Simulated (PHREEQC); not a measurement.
PHREEQC input (ion-association model, phreeqc.dat):

```
SOLUTION 1
  temp 25
  pressure 500
  units mol/kgw
  pH 7 charge
  Cl 0.061
  S(6) 0.0248
  Zn 0.021
  Na 0.0076
END
```

Output (species under 1e-12 mol/kgw left out):

```
Initial solution 1.

-----------------------------Solution composition------------------------------

	Elements           Molality       Moles

	Cl                6.100e-02   6.100e-02
	Na                7.600e-03   7.600e-03
	S(6)              2.480e-02   2.480e-02
	Zn                2.100e-02   2.100e-02

----------------------------Description of solution----------------------------

                                       pH  =   1.385      Charge balance
                                       pe  =   4.000
    Specific Conductance (µS/cm,  25°C)  = 21393
                        Density (g/cm³)  =   1.02356
                               Volume (L)  =   0.98300
                        Activity of water  =   0.997
                 Ionic strength (mol/kgw)  =   1.188e-01
                       Mass of water (kg)  =   1.000e+00
                 Total alkalinity (eq/kg)  =  -6.100e-02
                       Temperature (°C)  =  25.00
                           Pressure (atm)  = 500.00
                  Electrical balance (eq)  =   1.715e-16
 Percent error, 100*(Cat-|An|)/(Cat+|An|)  =   0.00
                               Iterations  =   9
                                  Total H  = 1.110734e+02
                                  Total O  = 5.560542e+01

----------------------------Distribution of species----------------------------

                                               Log       Log       Log    mole V
   Species          Molality    Activity  Molality  Activity     Gamma  cm³/mol

   H+              5.013e-02   4.121e-02    -1.300    -1.385    -0.085      0.00
   H2O             5.551e+01   9.973e-01     1.744    -0.001     0.000     17.68
Cl            6.100e-02
   Cl-             5.980e-02   4.539e-02    -1.223    -1.343    -0.120     18.63
   ZnCl+           1.182e-03   9.005e-04    -2.927    -3.046    -0.118    -12.09
   ZnCl2           5.950e-06   6.115e-06    -5.226    -5.214     0.012    101.94
   ZnCl3-          3.601e-06   2.743e-06    -5.444    -5.562    -0.118     13.89
   ZnCl4-2         1.857e-08   6.762e-09    -7.731    -8.170    -0.439    141.48
   ZnOHCl          2.923e-10   3.004e-10    -9.534    -9.522     0.012     (0)
Na            7.600e-03
   Na+             7.466e-03   5.826e-03    -2.127    -2.235    -0.108      0.31
   NaSO4-          1.338e-04   1.047e-04    -3.873    -3.980    -0.107     13.80
S(6)          2.480e-02
   HSO4-           1.087e-02   8.436e-03    -1.964    -2.074    -0.110     39.61
   SO4-2           9.916e-03   3.572e-03    -2.004    -2.447    -0.443     13.69
   ZnSO4           2.725e-03   2.801e-03    -2.565    -2.553     0.012     21.71
   Zn(SO4)2-2      5.793e-04   2.104e-04    -3.237    -3.677    -0.440    -11.22
   NaSO4-          1.338e-04   1.047e-04    -3.873    -3.980    -0.107     13.80
Zn            2.100e-02
   Zn+2            1.650e-02   6.010e-03    -1.782    -2.221    -0.439    -20.72
   ZnSO4           2.725e-03   2.801e-03    -2.565    -2.553     0.012     21.71
   ZnCl+           1.182e-03   9.005e-04    -2.927    -3.046    -0.118    -12.09
   Zn(SO4)2-2      5.793e-04   2.104e-04    -3.237    -3.677    -0.440    -11.22
   ZnCl2           5.950e-06   6.115e-06    -5.226    -5.214     0.012    101.94
   ZnCl3-          3.601e-06   2.743e-06    -5.444    -5.562    -0.118     13.89
   ZnCl4-2         1.857e-08   6.762e-09    -7.731    -8.170    -0.439    141.48
   ZnOHCl          2.923e-10   3.004e-10    -9.534    -9.522     0.012     (0)
   ZnOH+           1.931e-10   1.499e-10    -9.714    -9.824    -0.110     (0)

------------------------------Saturation indices-------------------------------

  Phase               SI** log IAP   log K(298 K, 500 atm)

  H2(g)           -10.82    -14.17   -3.35  H2
  H2O(g)           -1.35     -0.00    1.35  H2O
  Halite           -5.22     -3.58    1.64  NaCl
  O2(g)           -61.34    -64.49   -3.16  O2
  Zn(OH)2(e)      -10.82      0.55   11.37  Zn(OH)2

**For a gas, SI = log10(fugacity). Fugacity = pressure * phi / 1 atm.
  For ideal gases, phi = 1.
```

Precipitation was switched off in this run. Under pressure, the constants of complexes without a molar volume in the database are unreliable. Rows of some solids may be left out of the saturation table. The pe isn't typed and stays at its default of 4, so the indices of metals, sulfur and redox gases mean little. Solids without a molar volume get a wrong pressure term in the table.
